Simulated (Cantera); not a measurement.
A perfectly stirred reactor is fed with C₂H₄ : O₂ : N₂ = 1 : 1.76 : 6.64 (molar parts), equivalence ratio 1.7, at 0.880 bar; it is adiabatic with a 575 K inlet, and is followed from long to short residence time, starting on the burning branch (τ in s: 0.033, 0.015, 0.0064, 0.0028, 0.0012, 0.00055, 0.00024, 0.00011, 4.7e-05, 2.1e-05, 9e-06).

Detailed kinetics in Cantera: GRI-Mech 3.0 (53 species, 325 reactions). GRI-Mech 3.0 was tuned for natural gas; its chemistry of ethylene as a main component is partial and can be far from experiment.

x: mole fraction; the columns are a selection and need not sum to one.

```tsv
τ (s)	T (K)	x C₂H₄	x O₂	x HCO	x NO₂	x CH₂CO
0.033	2235	5.03e-6	8.78e-5	2.58e-7	1.82e-9	1.52e-6
0.015	2226	9.34e-6	0.000152	4.17e-7	1.99e-9	2.48e-6
0.0064	2216	1.87e-5	0.000281	7.46e-7	2.12e-9	4.32e-6
0.0028	2205	3.83e-5	0.000526	1.39e-6	2.21e-9	7.90e-6
0.0012	2194	8.35e-5	0.00105	2.76e-6	2.27e-9	1.57e-5
0.00055	2178	0.000178	0.00204	5.34e-6	2.30e-9	3.06e-5
0.00024	2150	0.000412	0.00424	1.11e-5	2.32e-9	6.42e-5
0.00011	2094	0.000980	0.00877	2.33e-5	2.41e-9	0.000142
4.7e-5	1931	___	___	___	___	___
2.1e-5	575	0.106	0.187	<1e-12	<1e-12	<1e-12
9.0e-6	575	0.106	0.187	<1e-12	<1e-12	<1e-12
```

Task: Fill in the missing entries.

Result: 
- 4.7e-5, x C₂H₄: 0.00368
- 4.7e-5, x O₂: 0.0238
- 4.7e-5, x HCO: 6.04e-5
- 4.7e-5, x NO₂: 2.97e-9
- 4.7e-5, x CH₂CO: 0.000557
